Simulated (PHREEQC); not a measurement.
Predominance of Pb at 25 °C: total Pb 0.0001 mol/kgw, in an inert sodium salt; pH is set by adding NaOH or an inert acid, and the ionic strength runs from 0.0015 to 0.53 mol/kgw over the map. No CO2 enters from the air. The second axis is log10 of total S(6) in mol/kgw; Pb is present as Pb, under 0.21 atm of O2. Only these solids could form: Litharge, Anglesite, Larnakite.  Each point names the form that holds most of the Pb.

Model: ion-association model, wateq4f.dat, run in PHREEQC.

```
log total S(6) | pH from 1 to 9 in steps of 0.67
  -0.9 | BBBBBBBBBCCCC
 -1.32 | BBBBBBBBBCCCC
 -1.73 | ABBBBBBBBCCCC
 -2.15 | ABBBBBBBBCCCC
 -2.57 | AABBBBBBCCCCC
 -2.98 | AAABBBBBCCCCC
  -3.4 | AAAAAAAACCCCC
 -3.82 | AAAAAAAACCCCC
 -4.23 | AAAAAAAAACCCC
 -4.65 | AAAAAAAAAACCC
 -5.07 | AAAAAAAAAAADD
 -5.48 | AAAAAAAAAAADD
  -5.9 | AAAAAAAAAAADD
```

Key: A = Pb+2, B = Anglesite (solid), C = Larnakite (solid), D = PbOH+.

Phases and species missing from the database can't appear, and slow reactions may keep a real system off this map.
